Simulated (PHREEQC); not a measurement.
PHREEQC input (ion-association model, phreeqc.dat):

```
SOLUTION 1
  temp 15
  units mol/kgw
  pH 7 charge
  S(6) 0.13
  K 0.13
  F 0.000108
  Na 5.4e-05
  Cl 0.136
  Fe(2) 0.001
  Cu(2) 0.067
  C(4) 1 CO2(g) -2
END
```

Output (species under 1e-08 mol/kgw left out):

```
Initial solution 1.

-----------------------------Solution composition------------------------------

	Elements           Molality       Moles

	C(4)              4.187e-04   4.187e-04  Equilibrium with CO2(g)
	Cl                1.360e-01   1.360e-01
	Cu(2)             6.700e-02   6.700e-02
	F                 1.080e-04   1.080e-04
	Fe(2)             1.000e-03   1.000e-03
	K                 1.300e-01   1.300e-01
	Na                5.400e-05   5.400e-05
	S(6)              1.300e-01   1.300e-01

----------------------------Description of solution----------------------------

                                       pH  =   1.261      Charge balance
                                       pe  =   4.000
    Specific Conductance (µS/cm,  15°C)  = 32357
                        Density (g/cm³)  =   1.01989
                               Volume (L)  =   1.00683
                        Activity of water  =   0.991
                 Ionic strength (mol/kgw)  =   3.709e-01
                       Mass of water (kg)  =   1.000e+00
                 Total alkalinity (eq/kg)  =  -1.301e-01
                       Total CO2 (mol/kg)  =   4.187e-04
                       Temperature (°C)  =  15.00
                  Electrical balance (eq)  =   9.714e-17
 Percent error, 100*(Cat-|An|)/(Cat+|An|)  =   0.00
                               Iterations  =  11
                                  Total H  = 1.111425e+02
                                  Total O  = 5.602705e+01

----------------------------Distribution of species----------------------------

                                               Log       Log       Log    mole V
   Species          Molality    Activity  Molality  Activity     Gamma  cm³/mol

   H+              7.062e-02   5.489e-02    -1.151    -1.261    -0.109      0.00
   H2O             5.551e+01   9.914e-01     1.744    -0.004     0.000     18.03
C(4)          4.187e-04
   CO2             4.187e-04   4.560e-04    -3.378    -3.341     0.037     33.93
   CuHCO3+         2.574e-08   1.890e-08    -7.589    -7.724    -0.134     (0)
Cl            1.360e-01
   Cl-             1.332e-01   8.986e-02    -0.875    -1.046    -0.171     18.17
   CuCl+           2.589e-03   1.750e-03    -2.587    -2.757    -0.170      4.34
   CuCl2           6.934e-05   7.552e-05    -4.159    -4.122     0.037     17.53
   FeCl+           2.891e-05   2.123e-05    -4.539    -4.673    -0.134     (0)
   CuCl3-          2.966e-08   2.005e-08    -7.528    -7.698    -0.170     (0)
Cu(2)         6.700e-02
   Cu+2            4.329e-02   1.201e-02    -1.364    -1.920    -0.557    -25.59
   CuSO4           2.105e-02   2.292e-02    -1.677    -1.640     0.037     11.64
   CuCl+           2.589e-03   1.750e-03    -2.587    -2.757    -0.170      4.34
   CuCl2           6.934e-05   7.552e-05    -4.159    -4.122     0.037     17.53
   CuF+            4.486e-07   3.294e-07    -6.348    -6.482    -0.134     (0)
   CuCl3-          2.966e-08   2.005e-08    -7.528    -7.698    -0.170     (0)
   CuHCO3+         2.574e-08   1.890e-08    -7.589    -7.724    -0.134     (0)
F             1.080e-04
   HF              1.050e-04   1.144e-04    -3.979    -3.942     0.037     11.97
   F-              2.509e-06   1.658e-06    -5.600    -5.781    -0.180     -1.01
   CuF+            4.486e-07   3.294e-07    -6.348    -6.482    -0.134     (0)
Fe(2)         1.000e-03
   Fe+2            6.170e-04   1.712e-04    -3.210    -3.767    -0.557    -21.77
   FeSO4           2.322e-04   2.529e-04    -3.634    -3.597     0.037     31.17
   FeHSO4+         1.218e-04   8.948e-05    -3.914    -4.048    -0.134     (0)
   FeCl+           2.891e-05   2.123e-05    -4.539    -4.673    -0.134     (0)
K             1.300e-01
   K+              1.232e-01   8.242e-02    -0.909    -1.084    -0.175      9.10
   KSO4-           6.815e-03   4.855e-03    -2.167    -2.314    -0.147     34.27
Na            5.400e-05
   Na+             5.152e-05   3.748e-05    -4.288    -4.426    -0.138     -1.30
   NaSO4-          2.479e-06   1.767e-06    -5.606    -5.753    -0.147     19.14
S(6)          1.300e-01
   HSO4-           5.921e-02   4.348e-02    -1.228    -1.362    -0.134     39.93
   SO4-2           4.257e-02   1.004e-02    -1.371    -1.998    -0.627     14.88
   CuSO4           2.105e-02   2.292e-02    -1.677    -1.640     0.037     11.64
   KSO4-           6.815e-03   4.855e-03    -2.167    -2.314    -0.147     34.27
   FeSO4           2.322e-04   2.529e-04    -3.634    -3.597     0.037     31.17
   FeHSO4+         1.218e-04   8.948e-05    -3.914    -4.048    -0.134     (0)
   NaSO4-          2.479e-06   1.767e-06    -5.606    -5.753    -0.147     19.14

------------------------------Saturation indices-------------------------------

  Phase               SI** log IAP   log K(288 K,   1 atm)

  CO2(g)           -2.00     -3.34   -1.34  CO2	 Pressure   0.0 atm, phi 1.000
  H2(g)           -10.55    -13.63   -3.07  H2
  H2O(g)           -1.77     -0.00    1.77  H2O
  Halite           -7.03     -5.47    1.56  NaCl
  Melanterite      -3.45     -5.79   -2.34  FeSO4:7H2O
  O2(g)           -65.66    -68.47   -2.81  O2
  Siderite        -10.61    -21.44  -10.83  FeCO3
  Sylvite          -2.98     -2.13    0.85  KCl

**For a gas, SI = log10(fugacity). Fugacity = pressure * phi / 1 atm.
  For ideal gases, phi = 1.
```

No solid was allowed to form. Fluoro complexes past AlF4- and FeF3 are missing from the database. Rows of some solids may be left out of the saturation table. The pe isn't typed and stays at its default of 4, so the indices of metals, sulfur and redox gases mean little. Solids whose constants lack an enthalpy keep their 25 °C log K in the table.
